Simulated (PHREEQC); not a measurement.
3.8 g of hydrous ferric oxide (600 m²/g; 0.2 weak and 0.005 strong sites per Fe, Dzombak-Morel constants, diffuse double layer) in 1 kg of water with 0.1 mol/kgw of an inert sodium salt and 0.037 mmol/kgw NaAsO2 and 0.42 mmol/kgw MnCl2, at 25 °C; the pH is set by adding NaOH or the inert anion's acid. The system is closed to oxygen. CO2 from the air is kept out. No solid was allowed to form.

Base run: PHREEQC, ion-association model, wateq4f.dat. Each further column changes one thing. The table gives As sorbed (%).

| pH | base | no electrostatic term (-no_edl) | background salt from 0.1 to 0.01 mol/kgw | oxide from 3.8 to 19 g/kgw | 0.00095 mol/kgw ZnCl2 added |
|---|---|---|---|---|---|
| 4 | 99.7 | 53.6 | 99.9 | 99.9 | 99.6 |
| 4.5 | 99.8 | 78.5 | 99.9 | 100.0 | 99.8 |
| 5.5 | 99.9 | 97.3 | 99.9 | 100.0 | 99.9 |
| 6 | 99.9 | 99.1 | 99.9 | 100.0 | 99.9 |
| 7 | 99.9 | 99.9 | 99.9 | 100.0 | 99.9 |
| 7.5 | 99.9 | 99.9 | 99.9 | 100.0 | 99.9 |
| 8.5 | 99.9 | 99.9 | 99.9 | 100.0 | 99.9 |
| 9 | 99.9 | 99.8 | 99.9 | 100.0 | 99.9 |
| 10 | 99.3 | 94.4 | 99.4 | 99.9 | 99.1 |
| 10.5 | 97.6 | 66.9 | 98.3 | 99.5 | 96.7 |
| 11.5 | 67.7 | 23.0 | 80.9 | 91.8 | 57.6 |
| 12 | 25.3 | 35.0 | 45.2 | 64.2 | 17.2 |

 In at least one series the solution becomes supersaturated in solids that the run did not let form, among them Pyrochroite.
